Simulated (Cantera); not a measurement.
An adiabatic, constant-volume homogeneous reactor starts with C2H4 : O2 : N2 = 1 : 1.67 : 6.27 (molar parts), at 1275 K and 760 Torr.

Computed with Cantera and GRI-Mech 3.0 (53 species, 325 reactions). GRI-Mech 3.0 was tuned for natural gas; its chemistry of ethylene as a main component is partial and can be far from experiment.

One state of this run: T (K) = 2967; P (bar) = 2.76; x C2H4 = <1e-12; x O2 = 0.000668; x CH2O = 1.57e-8; x NO2 = 1.25e-7; x CH4 = 5.46e-12; x CO2 = 0.0242. x: mole fraction; the columns are a selection and need not sum to one.

Which value of t (s) does it belong to?
A. 2.00e-6
B. 0.431
C. 4.31e-5
D. 9.28e-6

B, 0.431
